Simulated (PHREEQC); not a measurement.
Predominance of Cd at 25 °C: total Cd 9e-05 mol/kgw, in an inert sodium salt; pH is set by adding NaOH or an inert acid, and the ionic strength runs from 0.0015 to 0.53 mol/kgw over the map. No CO2 enters from the air. The second axis is log10 of total C(4) in mol/kgw; Cd is present as Cd, under 0.21 atm of O2. Only these solids could form: Cd(OH)2, Otavite.  Each point names the form that holds most of the Cd.

Model: ion-association model, wateq4f.dat, run in PHREEQC.

```
log total C(4) | pH from 4 to 13 in steps of 0.75
    -1 | 2211111111133
 -1.33 | 2211111111133
 -1.67 | 2221111111133
    -2 | 2221111111133
 -2.33 | 2221111111133
 -2.67 | 2221111111333
    -3 | 2221111111333
 -3.33 | 2222111111333
 -3.67 | 2222111111333
    -4 | 2222211113333
 -4.33 | 2222221133333
 -4.67 | 2222222333333
    -5 | 2222222333333
```

Key: 1 = Otavite (solid), 2 = Cd+2, 3 = Cd(OH)2 (solid).

Phases and species missing from the database can't appear, and slow reactions may keep a real system off this map.
